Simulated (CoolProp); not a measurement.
A single-stage vapour-compression cycle with the fluid: evaporating at 258.15 K (dew point), condensing at 293.15 K (bubble point), superheat 10 K, subcooling 0 K, compressor efficiency 0.85, no pressure losses. The same conditions are run with several fluids, on thermodynamics alone (safety and materials aside).

Computed with CoolProp (reference Helmholtz-energy equation of state of each fluid (carbonyl sulfide: Lemmon 2006; dimethyl ether: Wu 2011; R1234yf: Lemmon 2022; c-C4F8 (RC318): Platzer 1990; trans-2-butene: Lemmon 2005; isobutene: Lemmon 2005)). The equations of Platzer and Polt are older, rougher fits.

Question: Rank carbonyl sulfide, dimethyl ether, R1234yf, c-C4F8 (RC318), trans-2-butene, isobutene by cooling COP, highest first.

Answer: trans-2-butene (5.57), isobutene (5.52), dimethyl ether (5.48), carbonyl sulfide (5.32), R1234yf (5.25), c-C4F8 (RC318) (5.16)

| fluid | pressure ratio | discharge temperature (K) | refrigerating effect (kJ/kg) | volumetric capacity (kJ/m³) |
|---|---|---|---|---|
| carbonyl sulfide | 2.79 | 341.8 | 245 | 2860 |
| dimethyl ether | 3.35 | 322.7 | 386 | 1270 |
| R1234yf | 3.22 | 304.9 | 136 | 1350 |
| c-C4F8 (RC318) | 3.87 | 294.7 | 90.2 | 572 |
| trans-2-butene | 3.76 | 313.1 | 356 | 486 |
| isobutene | 3.57 | 311.1 | 335 | 636 |
